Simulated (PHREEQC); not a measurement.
3.3 g of hydrous ferric oxide (600 m²/g; 0.2 weak and 0.005 strong sites per Fe, Dzombak-Morel constants, diffuse double layer) in 1 kg of water with 0.05 mol/kgw of an inert sodium salt and 8.1e-05 mol ZnSO4 and 4e-05 mol CaCl2, at 25 °C; the pH is set by adding NaOH or the inert anion's acid. Oxygen is held at 0.21 atm. CO2 from the air is kept out. Precipitation was switched off in this run.

Base run: PHREEQC, ion-association model, wateq4f.dat. Each further column changes one thing. The table gives S sorbed (%).

```
pH     base  no electrostatic term (-no_edl)  background salt from 0.05 to 0.005 mol/kgw  oxide from 3.3 to 16 g/kgw  0.0013 mol/kgw BaCl2 added
----  -----  -------------------------------  ------------------------------------------  --------------------------  --------------------------
4     100.0                              0.9                                       100.0                       100.0                        99.9
4.75   99.9                              0.9                                       100.0                       100.0                        99.8
5.12   99.7                              0.9                                       100.0                        99.9                        99.6
5.88   97.9                              1.0                                        99.6                        99.6                        97.5
6.25   93.7                              1.0                                        98.5                        98.6                        92.7
7      53.9                              1.2                                        76.3                        84.9                        53.2
7.75    6.8                              1.5                                        12.8                        24.6                         7.5
8.12    1.7                              1.5                                         2.9                         7.0                         2.0
8.88    0.1                              1.0                                         0.1                         0.4                         0.1
9.25    0.0                              0.6                                         0.0                         0.1                         0.0
10      0.0                              0.1                                         0.0                         0.0                         0.0
```

 In at least one series the solution becomes supersaturated in solids that the run did not let form, among them Barite.
